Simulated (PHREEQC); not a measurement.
**Brine (model solution)**

A solution holds 2.3 mol/kgw NaCl and 0.42 mol/kgw KCl, at 25 °C. Closed to the air; pH follows from the charge balance.

All values are PHREEQC results (Pitzer model, pitzer.dat), not measurements.

Task: Give the saturation index SI = log(IAP/K) of Sylvite (KCl), Halite (NaCl), before anything precipitates. Which could form?

Result: Sylvite -1.29; Halite -1.12. All of them are undersaturated.
